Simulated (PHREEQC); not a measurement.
Predominance of Ag at 25 °C: total Ag 2e-05 mol/kgw, in an inert sodium salt; pH is set by adding NaOH or an inert acid, and the ionic strength runs from 0.010 to 0.15 mol/kgw over the map. No CO2 enters from the air. The second axis is pe, inside the stability field of water, with full redox equilibrium. The run lets Ag2O, AgMetal precipitate or redissolve, and no other solid.  Each point names the form that holds most of the Ag.

Computed with PHREEQC (ion-association model, wateq4f.dat).

Q: Which form predominates at each of these points? (1) pH 3, pe 14 (Eh 0.83 V); (2) pH 8, pe 6.5 (Eh 0.38 V); (3) pH 11, pe -8.5 (Eh -0.50 V); (4) pH 4, pe 12.5 (Eh 0.74 V).

A: (1) Ag+; (2) AgMetal (solid); (3) AgMetal (solid); (4) Ag+.

Phases and species missing from the database can't appear, and slow reactions may keep a real system off this map.
